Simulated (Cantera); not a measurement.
What does this Cantera script print?

```python
import numpy as np
import cantera as ct

gas = ct.Solution("gri30.yaml")


def delay(T, t_max=10):
    gas.TPX = T, 101325, {'C2H4': 1, 'O2': 2.31, 'N2': 8.68}
    reactor = ct.IdealGasConstPressureReactor(gas, clone=False)
    net = ct.ReactorNet([reactor])
    net.rtol, net.atol = 1e-8, 1e-16
    while net.time < t_max:
        t_old, T_old = net.time, reactor.T
        net.step()
        if reactor.T > T + 400:  # ignition: a rise of 400 K
            return t_old + (T + 400 - T_old) / (reactor.T - T_old) * (net.time - t_old)
    return np.nan


taus = []
for T in [1225, 1325, 1425, 1525, 1625, 1725]:
    taus.append(delay(T))
    print(f"T0 = {T:6g} K   tau = {taus[-1]:.4e} s")
```

Result:

```
T0 =   1225 K   tau = 2.8297e-04 s
T0 =   1325 K   tau = 8.1854e-05 s
T0 =   1425 K   tau = 4.2358e-05 s
T0 =   1525 K   tau = 2.6638e-05 s
T0 =   1625 K   tau = 1.8491e-05 s
T0 =   1725 K   tau = 1.3633e-05 s
```

Detailed kinetics in Cantera: GRI-Mech 3.0 (53 species, 325 reactions). GRI-Mech 3.0 was tuned for natural gas; its chemistry of ethylene as a main component is partial and can be far from experiment.
